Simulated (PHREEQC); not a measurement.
PHREEQC input (ion-association model, wateq4f.dat):

```
SOLUTION 1
  temp 25
  units mol/kgw
  pH 7 charge
  F 0.44668
  N(-3) 0.2
  Si 0.0072
  B 0.00087
  S(6) 0.00029
END
```

Output (species under 1e-10 mol/kgw left out):

```
Initial solution 1.

-----------------------------Solution composition------------------------------

	Elements           Molality       Moles

	B                 8.700e-04   8.700e-04
	F                 4.467e-01   4.467e-01
	N(-3)             2.000e-01   2.000e-01
	S(6)              2.900e-04   2.900e-04
	Si                7.200e-03   7.200e-03

----------------------------Description of solution----------------------------

                                       pH  =   3.107      Charge balance
                                       pe  =   4.000
                        Activity of water  =   0.991
                 Ionic strength (mol/kgw)  =   2.082e-01
                       Mass of water (kg)  =   1.000e+00
                 Total alkalinity (eq/kg)  =  -2.473e-01
                       Temperature (°C)  =  25.00
                  Electrical balance (eq)  =   4.684e-17
 Percent error, 100*(Cat-|An|)/(Cat+|An|)  =   0.00
                               Iterations  =  13
                                  Total H  = 1.120283e+02
                                  Total O  = 5.550738e+01

----------------------------Distribution of species----------------------------

                                               Log       Log       Log    mole V
   Species          Molality    Activity  Molality  Activity     Gamma  cm³/mol

   H+              9.809e-04   7.808e-04    -3.008    -3.107    -0.099      0.00
   H2O             5.551e+01   9.911e-01     1.744    -0.004     0.000     18.07
B             8.700e-04
   BF4-            8.670e-04   5.871e-04    -3.062    -3.231    -0.169     (0)
   BF3OH-          2.932e-06   1.986e-06    -5.533    -5.702    -0.169     (0)
   BF2(OH)2-       3.684e-08   2.495e-08    -7.434    -7.603    -0.169     (0)
F             4.467e-01
   F-              1.309e-01   9.213e-02    -0.883    -1.036    -0.153     (0)
   HF              1.028e-01   1.079e-01    -0.988    -0.967     0.021     (0)
   HF2-            5.420e-02   3.814e-02    -1.266    -1.419    -0.153     (0)
   H2F2            2.891e-02   3.033e-02    -1.539    -1.518     0.021     (0)
   SiF6-2          7.200e-03   2.115e-03    -2.143    -2.675    -0.532     (0)
   BF4-            8.670e-04   5.871e-04    -3.062    -3.231    -0.169     (0)
   BF3OH-          2.932e-06   1.986e-06    -5.533    -5.702    -0.169     (0)
   BF2(OH)2-       3.684e-08   2.495e-08    -7.434    -7.603    -0.169     (0)
N(-3)         2.000e-01
   NH4+            1.999e-01   1.489e-01    -0.699    -0.827    -0.128     (0)
   NH4SO4-         1.222e-04   8.999e-05    -3.913    -4.046    -0.133     (0)
   NH3             1.087e-07   1.087e-07    -6.964    -6.964     0.000     (0)
S(6)          2.900e-04
   SO4-2           1.629e-04   4.692e-05    -3.788    -4.329    -0.540     (0)
   NH4SO4-         1.222e-04   8.999e-05    -3.913    -4.046    -0.133     (0)
   HSO4-           4.905e-06   3.562e-06    -5.309    -5.448    -0.139     (0)
Si            7.200e-03
   SiF6-2          7.200e-03   2.115e-03    -2.143    -2.675    -0.532     (0)

------------------------------Saturation indices-------------------------------

  Phase               SI** log IAP   log K(298 K,   1 atm)

  Chalcedony      -10.67    -14.22   -3.55  SiO2
  Cristobalite    -10.63    -14.22   -3.59  SiO2
  H2(g)           -14.21    -17.36   -3.15  H2
  H2O(g)           -1.51     -0.00    1.51  H2O
  NH3(g)           -8.73     -6.96    1.77  NH3
  O2(g)           -54.77    -57.66   -2.89  O2
  Quartz          -10.24    -14.22   -3.98  SiO2
  Silicagel       -11.20    -14.22   -3.02  SiO2
  SiO2(a)         -11.51    -14.22   -2.71  SiO2

**For a gas, SI = log10(fugacity). Fugacity = pressure * phi / 1 atm.
  For ideal gases, phi = 1.
```

No solid was allowed to form. Species that the database lacks are ignored. wateq4f.dat counts part of the HF as a dimer, H2F2, which phreeqc.dat doesn't know; its constant is uncertain. SiF6-2 is the database's only silicon fluoride. Real BF4- forms and hydrolyses slowly; the run takes it at equilibrium. Rows of some solids may be left out of the saturation table. The pe isn't typed and stays at its default of 4, so the indices of metals, sulfur and redox gases mean little.
